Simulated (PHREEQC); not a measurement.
PHREEQC input (ion-association model, wateq4f.dat):

```
SOLUTION 1
  temp 25
  units mol/kgw
  pH 7 charge
  S(6) 0.0013
  Fe(2) 0.0013
  Cl 3.9e-06
  Cu(2) 6e-07
  Na 2.7e-06
END
```

Output (species under 1e-12 mol/kgw left out):

```
Initial solution 1.

-----------------------------Solution composition------------------------------

	Elements           Molality       Moles

	Cl                3.900e-06   3.900e-06
	Cu(2)             6.000e-07   6.000e-07
	Fe(2)             1.300e-03   1.300e-03
	Na                2.700e-06   2.700e-06
	S(6)              1.300e-03   1.300e-03

----------------------------Description of solution----------------------------

                                       pH  =   6.266      Charge balance
                                       pe  =   4.000
                        Activity of water  =   1.000
                 Ionic strength (mol/kgw)  =   4.660e-03
                       Mass of water (kg)  =   1.000e+00
                 Total alkalinity (eq/kg)  =   2.592e-16
                       Temperature (°C)  =  25.00
                  Electrical balance (eq)  =   3.220e-15
 Percent error, 100*(Cat-|An|)/(Cat+|An|)  =   0.00
                               Iterations  =   5
                                  Total H  = 1.110124e+02
                                  Total O  = 5.551142e+01

----------------------------Distribution of species----------------------------

                                               Log       Log       Log    mole V
   Species          Molality    Activity  Molality  Activity     Gamma  cm³/mol

   H+              5.800e-07   5.426e-07    -6.237    -6.266    -0.029      0.00
   OH-             1.987e-08   1.845e-08    -7.702    -7.734    -0.032     (0)
   H2O             5.551e+01   1.000e+00     1.744    -0.000     0.000     18.07
Cl            3.900e-06
   Cl-             3.895e-06   3.617e-06    -5.409    -5.442    -0.032     (0)
   FeCl+           4.706e-09   4.379e-09    -8.327    -8.359    -0.031     (0)
   CuCl+           3.941e-12   3.661e-12   -11.404   -11.436    -0.032     (0)
Cu(2)         6.000e-07
   Cu+2            4.989e-07   3.761e-07    -6.302    -6.425    -0.123     (0)
   CuSO4           6.689e-08   6.696e-08    -7.175    -7.174     0.000     (0)
   Cu(OH)2         2.666e-08   2.668e-08    -7.574    -7.574     0.000     (0)
   CuOH+           7.460e-09   6.931e-09    -8.127    -8.159    -0.032     (0)
   Cu2(OH)2+2      2.819e-11   2.102e-11   -10.550   -10.677    -0.128     (0)
   CuCl+           3.941e-12   3.661e-12   -11.404   -11.436    -0.032     (0)
Fe(2)         1.300e-03
   Fe+2            1.164e-03   8.771e-04    -2.934    -3.057    -0.123     (0)
   FeSO4           1.359e-04   1.360e-04    -3.867    -3.866     0.000     (0)
   FeOH+           5.493e-07   5.111e-07    -6.260    -6.291    -0.031     (0)
   FeCl+           4.706e-09   4.379e-09    -8.327    -8.359    -0.031     (0)
   FeHSO4+         5.221e-10   4.851e-10    -9.282    -9.314    -0.032     (0)
   Fe(OH)2         8.009e-12   8.017e-12   -11.096   -11.096     0.000     (0)
Na            2.700e-06
   Na+             2.688e-06   2.500e-06    -5.571    -5.602    -0.032     (0)
   NaSO4-          1.173e-08   1.092e-08    -7.931    -7.962    -0.031     (0)
S(6)          1.300e-03
   SO4-2           1.164e-03   8.721e-04    -2.934    -3.059    -0.125     (0)
   FeSO4           1.359e-04   1.360e-04    -3.867    -3.866     0.000     (0)
   CuSO4           6.689e-08   6.696e-08    -7.175    -7.174     0.000     (0)
   HSO4-           4.948e-08   4.601e-08    -7.306    -7.337    -0.032     (0)
   NaSO4-          1.173e-08   1.092e-08    -7.931    -7.962    -0.031     (0)
   FeHSO4+         5.221e-10   4.851e-10    -9.282    -9.314    -0.032     (0)

------------------------------Saturation indices-------------------------------

  Phase               SI** log IAP   log K(298 K,   1 atm)

  Antlerite        -5.56      2.73    8.29  Cu3(OH)4SO4
  Atacamite        -6.83      0.51    7.34  Cu2(OH)3Cl
  Brochantite      -6.51      8.83   15.34  Cu4(OH)6SO4
  Chalcanthite     -6.84     -9.48   -2.64  CuSO4:5H2O
  Cu(OH)2          -2.53      6.11    8.64  Cu(OH)2
  CuOCuSO4        -14.91     -3.38   11.53  CuO:CuSO4
  CuSO4           -12.49     -9.48    3.01  CuSO4
  H2(g)           -20.53    -23.68   -3.15  H2
  H2O(g)           -1.51     -0.00    1.51  H2O
  Halite          -12.63    -11.04    1.58  NaCl
  Langite          -7.96      8.83   16.79  Cu4(OH)6SO4:H2O
  Melanothallite  -21.04    -17.31    3.73  CuCl2
  Melanterite      -3.91     -6.12   -2.21  FeSO4:7H2O
  Mirabilite      -13.15    -14.26   -1.11  Na2SO4:10H2O
  O2(g)           -42.13    -45.02   -2.89  O2
  Tenorite         -1.51      6.11    7.62  CuO
  Thenardite      -14.08    -14.26   -0.18  Na2SO4

**For a gas, SI = log10(fugacity). Fugacity = pressure * phi / 1 atm.
  For ideal gases, phi = 1.
```

Precipitation was switched off in this run. Species that the database lacks are ignored. Rows of some solids may be left out of the saturation table. The pe isn't typed and stays at its default of 4, so the indices of metals, sulfur and redox gases mean little.
